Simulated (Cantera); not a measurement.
Standard-state values (1 bar) from the NASA 1993 polynomials, evaluated with Cantera. Values are per mole of reaction as written; species without (g) are pure solids or liquids, kept so even where they would boil at 1 bar. VO: taken at fixed stoichiometry.

Question: Between 675 and 1050 K, where is each reaction favourable under standard conditions?
- O3(g) + 3 V → 3 VO
- V2O4 → V2O3 + O(g)

Answer: 
- O3(g) + 3 V → 3 VO: ΔG° is -1301 kJ at 675 K and -1233 kJ at 1050 K; it stays negative (K > 1). ΔH° is -1415 kJ and ΔS° -173 J/K at 1050 K.
- V2O4 → V2O3 + O(g): ΔG° is 360 kJ at 675 K and 311 kJ at 1050 K; it stays positive (K < 1). ΔH° is 449 kJ and ΔS° 131 J/K at 1050 K.
